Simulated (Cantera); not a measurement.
Input (Python, Cantera):

```python
import numpy as np
import cantera as ct

gas = ct.Solution("gri30.yaml")
gas.TPX = 1550, 560000, {'C2H4': 0.39, 'O2': 2.73, 'N2': 10.3}
reactor = ct.IdealGasConstPressureReactor(gas, energy="on", clone=False)
net = ct.ReactorNet([reactor])
net.rtol, net.atol = 1e-08, 1e-16
show = ['C2H4', 'O2', 'HCO', 'CH3', 'NO', 'CO']
times = np.geomspace(5e-06, 2, 16)

steps = ct.SolutionArray(gas, extra=["t"])
rows = []
print(f"{'t/s':>10s}{'T/K':>9s}{'P/Pa':>11s}" + "".join(f"{s:>11s}" for s in show))
for t in times:
    while net.time < t:
        t_next = net.step()
        steps.append(gas.state, t=t_next)
    rows.append([np.interp(t, steps.t, y) for y in (steps.T, steps.P, *steps(*show).X.T)])
    print(f"{t:10.3e}{rows[-1][0]:9.1f}{rows[-1][1]:11.4g}" + "".join(f"{x:11.3e}" for x in rows[-1][2:]))
rate = np.gradient(steps.T, steps.t)
print("integrator steps:", len(steps.t))
if steps.T.max() > steps.T[0] + 200:
    print(f"time of steepest temperature rise: {steps.t[rate.argmax()]:.4e} s")
gas.TPX = 1550, 560000, {'C2H4': 0.39, 'O2': 2.73, 'N2': 10.3}
gas.equilibrate("HP")
print(f"equilibrium (HP): T = {gas.T:.1f} K  " + "  ".join(f"{s} {gas[s].X[0]:.3e}" for s in show))
```

Output:

```
       t/s      T/K       P/Pa       C2H4         O2        HCO        CH3         NO         CO
 5.000e-06   1550.7    5.6e+05  2.878e-02  2.031e-01  2.033e-06  8.217e-05  4.557e-12  1.308e-04
 1.182e-05   2140.7    5.6e+05  1.801e-14  1.225e-01  7.504e-08  1.016e-09  9.232e-06  3.264e-02
 2.792e-05   2390.5    5.6e+05  1.949e-25  1.147e-01  5.862e-09  1.131e-16  9.070e-05  8.734e-03
 6.598e-05   2478.5    5.6e+05  1.689e-27  1.147e-01  6.755e-10  2.673e-18  2.261e-04  3.339e-03
 1.559e-04   2491.0    5.6e+05  4.241e-29  1.146e-01  4.038e-10  1.976e-18  4.490e-04  2.460e-03
 3.684e-04   2490.2    5.6e+05  3.034e-29  1.143e-01  3.977e-10  1.920e-18  9.468e-04  2.440e-03
 8.706e-04   2488.1    5.6e+05  2.914e-29  1.138e-01  3.906e-10  1.868e-18  2.068e-03  2.419e-03
 2.057e-03   2483.8    5.6e+05  2.675e-29  1.126e-01  3.759e-10  1.763e-18  4.416e-03  2.377e-03
 4.861e-03   2476.2    5.6e+05  2.297e-29  1.106e-01  3.516e-10  1.592e-18  8.487e-03  2.305e-03
 1.149e-02   2467.7    5.6e+05  1.930e-29  1.084e-01  3.262e-10  1.417e-18  1.301e-02  2.227e-03
 2.714e-02   2463.9    5.6e+05  1.784e-29  1.075e-01  3.154e-10  1.344e-18  1.501e-02  2.192e-03
 6.414e-02   2463.6    5.6e+05  1.774e-29  1.074e-01  3.146e-10  1.339e-18  1.516e-02  2.190e-03
 1.516e-01   2463.6    5.6e+05  1.774e-29  1.074e-01  3.146e-10  1.339e-18  1.516e-02  2.190e-03
 3.582e-01   2463.6    5.6e+05  1.774e-29  1.074e-01  3.146e-10  1.339e-18  1.516e-02  2.190e-03
 8.464e-01   2463.6    5.6e+05  1.774e-29  1.074e-01  3.146e-10  1.339e-18  1.516e-02  2.190e-03
 2.000e+00   2463.6    5.6e+05  1.774e-29  1.074e-01  3.146e-10  1.339e-18  1.516e-02  2.190e-03
integrator steps: 1582
time of steepest temperature rise: 8.4703e-06 s
equilibrium (HP): T = 2463.6 K  C2H4 2.328e-29  O2 1.074e-01  HCO 3.146e-10  CH3 2.023e-18  NO 1.516e-02  CO 2.190e-03
```

Cantera simulation using GRI-Mech 3.0 (53 species, 325 reactions); the numbers are that mechanism's predictions, not measurements. GRI-Mech 3.0 was tuned for natural gas; its chemistry of ethylene as a main component is partial and can be far from experiment.
